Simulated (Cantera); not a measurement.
Input (Python, Cantera):

```python
import numpy as np
import cantera as ct

gas = ct.Solution("gri30.yaml")
gas.TPX = 1498, 400000, {'CH4': 1, 'H2': 0.04, 'O2': 1.06, 'N2': 4, 'C2H6': 0.016}
reactor = ct.IdealGasConstPressureReactor(gas, energy="on", clone=False)
net = ct.ReactorNet([reactor])
net.rtol, net.atol = 1e-08, 1e-16
show = ['CH4', 'H2', 'O2', 'HCO', 'H2O2', 'CH2O']
times = np.geomspace(3e-06, 2, 10)

steps = ct.SolutionArray(gas, extra=["t"])
rows = []
print(f"{'t/s':>10s}{'T/K':>9s}{'P/Pa':>11s}" + "".join(f"{s:>11s}" for s in show))
for t in times:
    while net.time < t:
        t_next = net.step()
        steps.append(gas.state, t=t_next)
    rows.append([np.interp(t, steps.t, y) for y in (steps.T, steps.P, *steps(*show).X.T)])
    print(f"{t:10.3e}{rows[-1][0]:9.1f}{rows[-1][1]:11.4g}" + "".join(f"{x:11.3e}" for x in rows[-1][2:]))
rate = np.gradient(steps.T, steps.t)
print("integrator steps:", len(steps.t))
if steps.T.max() > steps.T[0] + 200:
    print(f"time of steepest temperature rise: {steps.t[rate.argmax()]:.4e} s")
gas.TPX = 1498, 400000, {'CH4': 1, 'H2': 0.04, 'O2': 1.06, 'N2': 4, 'C2H6': 0.016}
gas.equilibrate("HP")
print(f"equilibrium (HP): T = {gas.T:.1f} K  " + "  ".join(f"{s} {gas[s].X[0]:.3e}" for s in show))
```

Result:

```
       t/s      T/K       P/Pa        CH4         H2         O2        HCO       H2O2       CH2O
 3.000e-06   1497.9      4e+05  1.635e-01  6.541e-03  1.733e-01  9.889e-12  6.173e-08  6.857e-07
 1.331e-05   1497.7      4e+05  1.634e-01  6.546e-03  1.733e-01  5.473e-10  4.666e-07  1.724e-05
 5.906e-05   1500.0      4e+05  1.626e-01  6.700e-03  1.727e-01  2.375e-08  1.358e-06  3.336e-04
 2.621e-04   1567.8      4e+05  1.459e-01  1.226e-02  1.607e-01  1.190e-06  1.188e-05  3.394e-03
 1.163e-03   2558.3      4e+05  1.462e-10  1.549e-01  1.156e-05  4.248e-07  7.228e-09  3.154e-08
 5.160e-03   2559.1      4e+05  1.426e-10  1.548e-01  1.166e-05  4.254e-07  7.273e-09  3.153e-08
 2.289e-02   2559.1      4e+05  1.423e-10  1.548e-01  1.167e-05  4.255e-07  7.278e-09  3.152e-08
 1.016e-01   2559.1      4e+05  1.423e-10  1.548e-01  1.167e-05  4.255e-07  7.278e-09  3.152e-08
 4.507e-01   2559.1      4e+05  1.423e-10  1.548e-01  1.167e-05  4.255e-07  7.278e-09  3.152e-08
 2.000e+00   2559.1      4e+05  1.423e-10  1.548e-01  1.167e-05  4.255e-07  7.278e-09  3.152e-08
integrator steps: 1991
time of steepest temperature rise: 3.3753e-04 s
equilibrium (HP): T = 2559.1 K  CH4 1.602e-10  H2 1.548e-01  O2 1.167e-05  HCO 4.255e-07  H2O2 7.278e-09  CH2O 3.152e-08
```

Computed with Cantera and GRI-Mech 3.0 (53 species, 325 reactions).
